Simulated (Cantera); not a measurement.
An adiabatic, constant-volume homogeneous reactor starts with C₂H₄ : O₂ : N₂ = 1 : 4 : 12.8 (molar parts), at 1048 K and 1.00 bar. Integrator tolerance rtol = 1e-08.

Cantera simulation using GRI-Mech 3.0 (53 species, 325 reactions); the numbers are that mechanism's predictions, not measurements. GRI-Mech 3.0 was tuned for natural gas; its chemistry of ethylene as a main component is partial and can be far from experiment.

Q: What does this change do: 0.66 parts H2 added?

A: 
| quantity | before | after |
|---|---|---|
| time of steepest temperature rise | 29.2 ms | 9.02 ms |
| temperature at 4.00 s | 2817 K | 2875 K |
| equilibrium temperature | 2817 K | 2875 K |
| x(C₂H₄) at 4.00 s | <1e-12 (gas-phase equilibrium <1e-12) | <1e-12 (gas-phase equilibrium <1e-12) |
| x(O₂) at 4.00 s | 0.0562 (gas-phase equilibrium 0.0562) | 0.0430 (gas-phase equilibrium 0.0430) |
| x(H) at 4.00 s | 0.00389 (gas-phase equilibrium 0.00389) | 0.00628 (gas-phase equilibrium 0.00628) |
| x(CH₂CO) at 4.00 s | <1e-12 (gas-phase equilibrium <1e-12) | <1e-12 (gas-phase equilibrium <1e-12) |
| x(NO₂) at 4.00 s | 1.04e-5 (gas-phase equilibrium 1.04e-5) | 8.19e-6 (gas-phase equilibrium 8.19e-6) |
| x(NO) at 4.00 s | 0.0183 (gas-phase equilibrium 0.0183) | 0.0171 (gas-phase equilibrium 0.0171) |
| x(CO₂) at 4.00 s | 0.0769 (gas-phase equilibrium 0.0769) | 0.0664 (gas-phase equilibrium 0.0664) |

Q: What does this change do: constant pressure in place of constant volume?

A: 
| quantity | before | after |
|---|---|---|
| time of steepest temperature rise | 29.2 ms | 29.3 ms |
| temperature at 4.00 s | 2817 K | 2592 K |
| equilibrium temperature | 2817 K | 2592 K |
| x(C₂H₄) at 4.00 s | <1e-12 (gas-phase equilibrium <1e-12) | <1e-12 (gas-phase equilibrium <1e-12) |
| x(O₂) at 4.00 s | 0.0562 (gas-phase equilibrium 0.0562) | 0.0559 (gas-phase equilibrium 0.0559) |
| x(H) at 4.00 s | 0.00389 (gas-phase equilibrium 0.00389) | 0.00232 (gas-phase equilibrium 0.00232) |
| x(CH₂CO) at 4.00 s | <1e-12 (gas-phase equilibrium <1e-12) | <1e-12 (gas-phase equilibrium <1e-12) |
| x(NO₂) at 4.00 s | 1.04e-5 (gas-phase equilibrium 1.04e-5) | 5.47e-6 (gas-phase equilibrium 5.47e-6) |
| x(NO) at 4.00 s | 0.0183 (gas-phase equilibrium 0.0183) | 0.0131 (gas-phase equilibrium 0.0131) |
| x(CO₂) at 4.00 s | 0.0769 (gas-phase equilibrium 0.0769) | 0.0879 (gas-phase equilibrium 0.0879) |
